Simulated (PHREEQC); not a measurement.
PHREEQC input (ion-association model, phreeqc.dat):

```
SOLUTION 1
  temp 25
  units mmol/kgw
  pH 7 charge
  F 1.9
  N(-3) 1.9
END
```

Output:

```
Initial solution 1.

-----------------------------Solution composition------------------------------

	Elements           Molality       Moles

	F                 1.900e-03   1.900e-03
	N(-3)             1.900e-03   1.900e-03

----------------------------Description of solution----------------------------

                                       pH  =   6.280      Charge balance
                                       pe  =   4.000
    Specific Conductance (µS/cm,  25°C)  = 237
                        Density (g/cm³)  =   0.99708
                               Volume (L)  =   1.00300
                        Activity of water  =   1.000
                 Ionic strength (mol/kgw)  =   1.899e-03
                       Mass of water (kg)  =   1.000e+00
                 Total alkalinity (eq/kg)  =   2.341e-14
                       Temperature (°C)  =  25.00
                  Electrical balance (eq)  =   1.552e-13
 Percent error, 100*(Cat-|An|)/(Cat+|An|)  =   0.00
                               Iterations  =   4
                                  Total H  = 1.110200e+02
                                  Total O  = 5.550622e+01

----------------------------Distribution of species----------------------------

                                               Log       Log       Log    mole V
   Species          Molality    Activity  Molality  Activity     Gamma  cm³/mol

   H+              5.490e-07   5.247e-07    -6.260    -6.280    -0.020      0.00
   OH-             2.025e-08   1.929e-08    -7.694    -7.715    -0.021     -4.10
   H2O             5.551e+01   9.999e-01     1.744    -0.000     0.000     18.07
F             1.900e-03
   F-              1.899e-03   1.808e-03    -2.722    -2.743    -0.021     -1.30
   HF              1.422e-06   1.423e-06    -5.847    -5.847     0.000     12.50
   HF2-            1.036e-08   9.872e-09    -7.985    -8.006    -0.021     22.07
H(0)          3.896e-24
   H2              1.948e-24   1.949e-24   -23.710   -23.710     0.000     28.61
N(-3)         1.900e-03
   NH4+            1.898e-03   1.807e-03    -2.722    -2.743    -0.021     17.97
   NH3             1.961e-06   1.962e-06    -5.707    -5.707     0.000     24.42
O(0)          0.000e+00
   O2              0.000e+00   0.000e+00   -44.960   -44.960     0.000     30.40

------------------------------Saturation indices-------------------------------

  Phase               SI** log IAP   log K(298 K,   1 atm)

  H2(g)           -20.61    -23.71   -3.10  H2
  H2O(g)           -1.50     -0.00    1.50  H2O
  NH3(g)           -7.50     -5.71    1.80  NH3
  O2(g)           -42.07    -44.96   -2.89  O2

**For a gas, SI = log10(fugacity). Fugacity = pressure * phi / 1 atm.
  For ideal gases, phi = 1.
```

This is a speciation only: nothing precipitates in the calculation. Rows of some solids may be left out of the saturation table. The pe isn't typed and stays at its default of 4, so the indices of metals, sulfur and redox gases mean little.
